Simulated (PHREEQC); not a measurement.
Dissolve 25 mmol/kgw FeCl3, 1.8 mmol/kgw CaCl2 and 0.87 mmol/kgw NaHCO3 at 25 °C. Closed to the air; pH follows from the charge balance.

Model: ion-association model, phreeqc.dat, run in PHREEQC.

**Question.** Give the saturation index SI = log(IAP/K) of Fe(OH)3(a) (Fe(OH)3), Hematite (Fe2O3), Goethite (FeOOH), before anything precipitates. Which could form?

**Answer.** Fe(OH)3(a) -1.36; Hematite +11.06; Goethite +4.53. Supersaturated: Hematite, Goethite. (pH 2.13.)
